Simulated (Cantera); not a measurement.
## Equilibrium for sublimation and decomposition of ceramics: SiO2 + Si + N2

A closed system holds: 1 mol SiO2, 0.083 mol Si, a varied amount of N2, at 11.0 mbar.

Cantera equilibrium calculation (NASA polynomials, part measured and part estimated; ideal gas, pure solids and liquids). Candidate condensed phases: Si, SiO2, Si2N2O, Si3N4; 16 gas species. Mutual solubility and eutectic melting of coexisting phases are not modelled. The tables hold silica as quartz up to 1696 K and as liquid above; real silica turns to tridymite and cristobalite and melts near 1996 K. The numbers say what is thermodynamically allowed, not how fast it happens.

Stable condensed phases:

```
T in °C \ n(N2) in mol
         0.092  0.13  0.17   0.2  0.24  0.28  0.31  0.35  0.39  0.42
   1502      A     B     B     B     B     B     B     B     B     B
   1477      A     A     A     A     A     A     A     A     B     B
   1452      A     A     A     A     A     A     A     A     A     A
   1427      A     A     A     A     A     A     A     A     A     A
   1402      A     A     A     A     A     A     A     A     A     A
   1377      A     A     A     A     A     A     A     A     A     A
   1352      A     A     A     A     A     A     A     A     A     A
   1327      A     A     A     A     A     A     A     A     A     A
   1302      A     A     A     A     A     A     A     A     A     A
```

A: SiO2 + Si2N2O; B: SiO2.
